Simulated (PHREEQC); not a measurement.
Predominance of Fe at 25 °C: total Fe 1e-07 mol/kgw, in an inert sodium salt; pH is set by adding NaOH or an inert acid, and the ionic strength runs from 0.10 to 0.63 mol/kgw over the map. No CO2 enters from the air. The second axis is log10 of total S(6) in mol/kgw; Fe is present as Fe(3), under 0.21 atm of O2. The run lets Hematite, Jarosite-Na precipitate or redissolve, and no other solid.  Each point names the form that holds most of the Fe.

Computed with PHREEQC (ion-association model, wateq4f.dat).

```
log total S(6) | pH from 1 to 9 in steps of 0.67
  -0.9 | C  C  C  A  A  A  A  A  A  A  A  A  A
 -1.32 | C  C  C  A  A  A  A  A  A  A  A  A  A
 -1.73 | C  C  C  A  A  A  A  A  A  A  A  A  A
 -2.15 | B  C  A  A  A  A  A  A  A  A  A  A  A
 -2.57 | B  B  A  A  A  A  A  A  A  A  A  A  A
 -2.98 | B  B  A  A  A  A  A  A  A  A  A  A  A
  -3.4 | B  B  A  A  A  A  A  A  A  A  A  A  A
 -3.82 | B  B  A  A  A  A  A  A  A  A  A  A  A
 -4.23 | B  B  A  A  A  A  A  A  A  A  A  A  A
 -4.65 | B  B  A  A  A  A  A  A  A  A  A  A  A
 -5.07 | B  B  A  A  A  A  A  A  A  A  A  A  A
 -5.48 | B  B  A  A  A  A  A  A  A  A  A  A  A
  -5.9 | B  B  A  A  A  A  A  A  A  A  A  A  A
```

Key: A = Hematite (solid), B = Fe+3, C = FeSO4+.

Phases and species missing from the database can't appear, and slow reactions may keep a real system off this map.
